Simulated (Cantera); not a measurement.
What does this Cantera script print?

```python
import numpy as np
import cantera as ct

gas_names = """
    Br Br2 H HBr H2 N NH NH2 NH3 N2 N2H2 N2H4 Si SiBr SiBr2 SiBr3 SiBr4 SiH SiHBr3 SiH2 SiH2Br2 SiH3
    SiH3Br SiH4 SiN Si2 Si2N Si3
""".split()
cond_names = """
    Br2(cr) Br2(L) Si(cr) Si(L) Si3N4(a)
""".split()


# ... load() reads the species with a 1 bar reference pressure and builds the phases ...
atoms = {
    'Si': {'Si': 1},
    'HBr': {'H': 1, 'Br': 1},
    'N2': {'N': 2},
}
top_T = {'Si3N4(a)': 2400}  # K; cautious upper limits of use, not melting points


# ... equilibrate(T, P, feed) seeds the gas with the atoms and calls Mixture.equilibrate('TP', solver="vcs", rtol=1e-11, max_steps=5000) ...
results = []
feed = {'Si': 1, 'HBr': 3.6, 'N2': 0.16}  # mol
T = 1400  # K
P = 44000  # Pa
mix = equilibrate(T, P, feed)
results.append((T, P, feed, dict(zip(mix.species_names, mix.species_moles))))
print(gas.report(threshold=0.001))
for i in range(1, mix.n_phases):
    print(f"{mix.phase(i).name:16s} {mix.phase_moles(i):12.5e} mol")
```

Output:

```
       temperature   1400 K
          pressure   44000 Pa
           density   0.38839 kg/m^3
  mean mol. weight   102.75 kg/kmol
   phase of matter   gas

                          1 kg             1 kmol
                     ---------------   ---------------
          enthalpy       -3.8014e+05        -3.906e+07  J
   internal energy       -4.9343e+05         -5.07e+07  J
           entropy            2900.4        2.9802e+05  J/K
    Gibbs function       -4.4407e+06       -4.5629e+08  J
 heat capacity c_p            469.66             48258  J/K
 heat capacity c_v            388.74             39943  J/K

                      mass frac. Y      mole frac. X     chem. pot. / RT
                     ---------------   ---------------   ---------------
               HBr            0.2556           0.32459           -31.717
                H2         0.0083226           0.42418           -20.083
             SiBr2           0.10503          0.057434           -50.016
             SiBr3          0.048528           0.01862           -71.692
             SiBr4           0.55688           0.16456           -93.368
            SiHBr3          0.024622         0.0094115           -81.733
     [  +22 minor]         0.0010191         0.0012012

Br2(L)            0.00000e+00 mol
Si(cr)            0.00000e+00 mol
Si3N4(a)          7.94218e-02 mol
```

Method: chemical equilibrium by Gibbs-energy minimisation in Cantera with the NASA 1993 tables (ideal gas, pure condensed phases). N2 is the only nitrogen source here; it is nearly inert below about 1500 K, so the nitride shown seldom forms there in practice. The tables' values for SiBr3 are old estimates; treat these amounts as uncertain.
